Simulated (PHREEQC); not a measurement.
**Metal-bearing waste water (model solution)**

Make-up at 58 °C: 0.0019 mol/kgw Pb(NO3)2 and 0.011 mol/kgw NaHCO3. Closed to the air; pH follows from the charge balance.

Computed with PHREEQC (ion-association model, phreeqc.dat).

Task: Give the saturation index SI = log(IAP/K) of Pb(OH)2 (Pb(OH)2), Cerussite (PbCO3), before anything precipitates. Which could form?

Result: Pb(OH)2 +2.05; Cerussite +2.76. Supersaturated: Pb(OH)2, Cerussite. (pH 6.87.)

Constants without temperature data keep their 25 °C values here.
